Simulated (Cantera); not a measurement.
## Thermodynamics of silicon carbide growth, feed Si(CH₃)₄ + CH₄ + H₂

Input: 1 mol Si(CH₃)₄, 2.1 mol CH₄, a varied amount of H₂, equilibrated at 100000 Pa.

Method: chemical equilibrium by Gibbs-energy minimisation in Cantera with the NASA 1993 tables (ideal gas, pure condensed phases). Candidate condensed phases: C, C₆H₆, C₇H₈, C₈H₁₈, Si, SiC; 87 gas species. Equilibrium is a limit: real reactors are often held back by kinetics, nucleation or transport.

Stable condensed phases:

```
T in K \ n(H₂) in mol
          4.6    8   14   24   41   72  120  210  370  640 1100 1900
   2175     A    A    A    A    A    A    A    A    A    A    B    B
   2075     A    A    A    A    A    A    A    A    A    A    A    B
   1975     A    A    A    A    A    A    A    A    A    A    A    A
   1875     A    A    A    A    A    A    A    A    A    A    A    A
   1775     A    A    A    A    A    A    A    A    A    A    A    A
   1675     A    A    A    A    A    A    A    A    A    A    A    A
   1575     A    A    A    A    A    A    A    A    A    A    A    A
   1475     A    A    A    A    A    A    A    A    A    A    A    B
   1375     A    A    A    A    A    A    A    A    A    A    B    B
   1275     A    A    A    A    A    A    A    A    A    B    B    B
   1175     A    A    A    A    A    A    A    A    B    B    B    B
```

A: C + SiC; B: SiC.
